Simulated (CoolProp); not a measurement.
Isopentane at 330.48 K and 0.663 MPa is throttled through a valve to 0.102 MPa with no heat exchange. Each further row changes one setting.

Model: reference Helmholtz-energy equation of state, Lemmon 2006, in CoolProp. It is a short technical equation, of lower accuracy than the large ones.

| case | temperature change (K) | final phase | final density (kg/m³) |
|---|---|---|---|
| as stated | ___ | ___ | ___ |
| outlet pressure 0.0306 MPa | ___ | ___ | ___ |
| outlet pressure 0.133 MPa | -21.4 | ___ | ___ |

Complete the blanks.


- as stated, temperature change (K): -29.3
- as stated, final phase: two-phase, vapour fraction 0.204
- as stated, final density (kg/m³): 14.8
- outlet pressure 0.0306 MPa, temperature change (K): -60.1
- outlet pressure 0.0306 MPa, final phase: two-phase, vapour fraction 0.377
- outlet pressure 0.0306 MPa, final density (kg/m³): 2.65
- outlet pressure 0.133 MPa, final phase: two-phase, vapour fraction 0.153
- outlet pressure 0.133 MPa, final density (kg/m³): 24.9
